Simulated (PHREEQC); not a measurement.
A solution holds 30 mmol/kgw H2SO4, 7.3 mmol/kgw H3BO3 and 9.7 mmol/kgw Na2SiO3, at 90 °C. Closed to the air; pH follows from the charge balance.

All values are PHREEQC results (ion-association model, phreeqc.dat), not measurements.

Problem. Give the saturation index SI = log(IAP/K) of SiO2(a) (SiO2), Chalcedony (SiO2), Quartz (SiO2), before anything precipitates. Which could form?

Solution. SiO2(a) +0.27; Chalcedony +0.92; Quartz +1.19. Supersaturated: SiO2(a), Chalcedony, Quartz. (pH 1.85.)

Away from 25 °C the constants follow the database's enthalpies or fits; those with neither stay at their 25 °C values.
